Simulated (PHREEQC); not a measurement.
PHREEQC input (ion-association model, phreeqc.dat):

```
SOLUTION 1
  temp 85
  units mol/kgw
  pH 7 charge
  C(4) 0.14
  Na 0.140066
  P 3.3e-05
END
```

Output:

```
Initial solution 1.

-----------------------------Solution composition------------------------------

	Elements           Molality       Moles

	C(4)              1.400e-01   1.400e-01
	Na                1.401e-01   1.401e-01
	P                 3.300e-05   3.300e-05

----------------------------Description of solution----------------------------

                                       pH  =   7.475      Charge balance
                                       pe  =   4.000
    Specific Conductance (µS/cm,  85°C)  = 25901
                        Density (g/cm³)  =   0.97654
                               Volume (L)  =   1.03595
                        Activity of water  =   0.995
                 Ionic strength (mol/kgw)  =   1.309e-01
                       Mass of water (kg)  =   1.000e+00
                 Total alkalinity (eq/kg)  =   1.400e-01
                       Total CO2 (mol/kg)  =   1.400e-01
                       Temperature (°C)  =  85.00
                  Electrical balance (eq)  =  -5.392e-10
 Percent error, 100*(Cat-|An|)/(Cat+|An|)  =  -0.00
                               Iterations  =   6
                                  Total H  = 1.111388e+02
                                  Total O  = 5.591953e+01

----------------------------Distribution of species----------------------------

                                               Log       Log       Log    mole V
   Species          Molality    Activity  Molality  Activity     Gamma  cm³/mol

   OH-             1.333e-05   9.518e-06    -4.875    -5.021    -0.146     -4.21
   H+              4.210e-08   3.349e-08    -7.376    -7.475    -0.099      0.00
   H2O             5.551e+01   9.954e-01     1.744    -0.002     0.000     18.60
C(4)          1.400e-01
   HCO3-           1.227e-01   9.184e-02    -0.911    -1.037    -0.126     26.12
   CO2             6.821e-03   7.030e-03    -2.166    -2.153     0.013     37.74
   NaCO3-          6.170e-03   4.565e-03    -2.210    -2.341    -0.131     -0.04
   NaHCO3          3.658e-03   3.770e-03    -2.437    -2.424     0.013      1.80
   CO3-2           6.492e-04   2.038e-04    -3.188    -3.691    -0.503     -8.27
   (CO2)2          3.607e-06   3.717e-06    -5.443    -5.430     0.013     75.48
H(0)          9.371e-27
   H2              4.686e-27   4.829e-27   -26.329   -26.316     0.013     28.57
Na            1.401e-01
   Na+             1.302e-01   9.685e-02    -0.885    -1.014    -0.129      0.58
   NaCO3-          6.170e-03   4.565e-03    -2.210    -2.341    -0.131     -0.04
   NaHCO3          3.658e-03   3.770e-03    -2.437    -2.424     0.013      1.80
   NaHPO4-         2.032e-06   1.521e-06    -5.692    -5.818    -0.126     49.21
   NaOH            8.945e-17   9.218e-17   -16.048   -16.035     0.013     (0)
O(0)          4.527e-24
   O2              2.263e-24   2.333e-24   -23.645   -23.632     0.013     33.36
P             3.300e-05
   HPO4-2          2.658e-05   8.054e-06    -4.576    -5.094    -0.518      4.35
   H2PO4-          4.387e-06   3.284e-06    -5.358    -5.484    -0.126     31.91
   NaHPO4-         2.032e-06   1.521e-06    -5.692    -5.818    -0.126     49.21
   PO4-3           5.384e-09   2.942e-10    -8.269    -9.531    -1.263    -27.26
   H3PO4           2.850e-11   2.937e-11   -10.545   -10.532     0.013     49.16

------------------------------Saturation indices-------------------------------

  Phase               SI** log IAP   log K(358 K,   1 atm)

  CO2(g)           -0.23     -2.15   -1.92  CO2
  H2(g)           -23.19    -26.32   -3.12  H2
  H2O(g)           -0.25     -0.00    0.25  H2O
  O2(g)           -20.52    -23.63   -3.11  O2

**For a gas, SI = log10(fugacity). Fugacity = pressure * phi / 1 atm.
  For ideal gases, phi = 1.
```

Precipitation was switched off in this run. Species that the database lacks are ignored. Constants without temperature data keep their 25 °C values here. Rows of some solids may be left out of the saturation table. The pe isn't typed and stays at its default of 4, so the indices of metals, sulfur and redox gases mean little. Solids whose constants lack an enthalpy keep their 25 °C log K in the table.
